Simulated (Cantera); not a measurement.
What does this Cantera script print?

```python
import numpy as np
import cantera as ct

gas_names = """
    O3 H2O NaOH
""".split()
cond_names = """
    Na(cr) Na(L)
""".split()


# ... load() reads the species with a 1 bar reference pressure and builds the phases ...
species = {s.name: s for s in load("nasa_gas.yaml", gas_names) + load("nasa_condensed.yaml", cond_names)}
# Each term lists the table entries of one substance; the one whose range holds T is used.
reactions = {
    '6 Na + O3(g) + 3 H2O(g) = 6 NaOH(g)':
        [(-6, ['Na(cr)', 'Na(L)']), (-1, ['O3']), (-3, ['H2O']), (6, ['NaOH'])],
}


def pick(names, T):
    return next(species[n] for n in names if species[n].thermo.min_temp <= T <= species[n].thermo.max_temp)


results = []
for label, terms in reactions.items():
    print(label)
    print("     T/K   dH/kJ  dS/(J/K)   dG/kJ   log10 K")
    for T in [925, 1025, 1125, 1225, 1325, 1425, 1525]:
        used = [(nu, pick(names, T)) for nu, names in terms]
        dH = sum(nu * s.thermo.h(T) for nu, s in used) / 1e6
        dS = sum(nu * s.thermo.s(T) for nu, s in used) / 1e3
        dG = dH - T * dS / 1e3
        logK = -dG * 1e6 / (ct.gas_constant * T * np.log(10))
        results.append((label, T, dH, dS, dG, logK, [s.name for _, s in used]))
        print(f"{T:8g} {dH:8.1f} {dS:8.1f} {dG:8.1f} {logK:8.2f}")
```

Result:

```
6 Na + O3(g) + 3 H2O(g) = 6 NaOH(g)
     T/K   dH/kJ  dS/(J/K)   dG/kJ   log10 K
     925   -633.8    187.1   -806.8    45.56
    1025   -636.2    184.6   -825.4    42.06
    1125   -638.8    182.2   -843.7    39.18
    1225   -641.6    179.8   -861.8    36.75
    1325   -645.0    177.1   -879.7    34.68
    1425   -649.0    174.2   -897.3    32.89
    1525   -653.8    171.0   -914.5    31.32
```

Source: NASA polynomial tables (part measured, part estimated), evaluated in Cantera. Condensed species are held in their standard states even where they would react or evaporate.
